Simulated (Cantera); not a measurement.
An adiabatic, constant-pressure homogeneous reactor starts with C₂H₄ : O₂ : N₂ = 1 : 2.73 : 10.3 (molar parts), at 1000 K and 10.0 bar. Integrator tolerance rtol = 1e-08.

Model: GRI-Mech 3.0 (53 species, 325 reactions), integrated in Cantera. GRI-Mech 3.0 was tuned for natural gas; its chemistry of ethylene as a main component is partial and can be far from experiment.

Q: What does this change do: initial temperature 1000 to 1400 K?

A: 
```json
[
 {"quantity": "time of steepest temperature rise", "before": "78.0 ms", "after": "16.2 µs"},
 {"quantity": "temperature at 0.700 s", "before": "2800 K", "after": "2976 K"},
 {"quantity": "equilibrium temperature", "before": "2800 K", "after": "2976 K"},
 {"quantity": "x(C₂H₄) at 0.700 s", "before": "<1e-12 (gas-phase equilibrium <1e-12)", "after": "<1e-12 (gas-phase equilibrium <1e-12)"},
 {"quantity": "x(O₂) at 0.700 s", "before": "0.00671 (gas-phase equilibrium 0.00671)", "after": "0.0115 (gas-phase equilibrium 0.0115)"},
 {"quantity": "x(H₂) at 0.700 s", "before": "0.0103 (gas-phase equilibrium 0.0103)", "after": "0.0137 (gas-phase equilibrium 0.0137)"},
 {"quantity": "x(NO₂) at 0.700 s", "before": "2.37e-6 (gas-phase equilibrium 2.37e-6)", "after": "4.44e-6 (gas-phase equilibrium 4.44e-6)"},
 {"quantity": "x(H₂O₂) at 0.700 s", "before": "3.95e-7 (gas-phase equilibrium 3.95e-7)", "after": "6.34e-7 (gas-phase equilibrium 6.34e-7)"},
 {"quantity": "x(CH₂CO) at 0.700 s", "before": "<1e-12 (gas-phase equilibrium <1e-12)", "after": "<1e-12 (gas-phase equilibrium <1e-12)"},
 {"quantity": "x(N₂O) at 0.700 s", "before": "1.05e-6 (gas-phase equilibrium 1.05e-6)", "after": "1.71e-6 (gas-phase equilibrium 1.71e-6)"}
]
```

Q: What does this change do: initial temperature 1000 to 975 K?

A: 
```json
[
 {"quantity": "time of steepest temperature rise", "before": "78.0 ms", "after": "0.120 s"},
 {"quantity": "temperature at 0.700 s", "before": "2800 K", "after": "2789 K"},
 {"quantity": "equilibrium temperature", "before": "2800 K", "after": "2789 K"},
 {"quantity": "x(C₂H₄) at 0.700 s", "before": "<1e-12 (gas-phase equilibrium <1e-12)", "after": "<1e-12 (gas-phase equilibrium <1e-12)"},
 {"quantity": "x(O₂) at 0.700 s", "before": "0.00671 (gas-phase equilibrium 0.00671)", "after": "0.00641 (gas-phase equilibrium 0.00641)"},
 {"quantity": "x(H₂) at 0.700 s", "before": "0.0103 (gas-phase equilibrium 0.0103)", "after": "0.0101 (gas-phase equilibrium 0.0101)"},
 {"quantity": "x(NO₂) at 0.700 s", "before": "2.37e-6 (gas-phase equilibrium 2.37e-6)", "after": "2.25e-6 (gas-phase equilibrium 2.25e-6)"},
 {"quantity": "x(H₂O₂) at 0.700 s", "before": "3.95e-7 (gas-phase equilibrium 3.95e-7)", "after": "3.80e-7 (gas-phase equilibrium 3.80e-7)"},
 {"quantity": "x(CH₂CO) at 0.700 s", "before": "<1e-12 (gas-phase equilibrium <1e-12)", "after": "<1e-12 (gas-phase equilibrium <1e-12)"},
 {"quantity": "x(N₂O) at 0.700 s", "before": "1.05e-6 (gas-phase equilibrium 1.05e-6)", "after": "1.01e-6 (gas-phase equilibrium 1.01e-6)"}
]
```
Below about 1000 K GRI-Mech 3.0 lacks low-temperature oxidation paths.
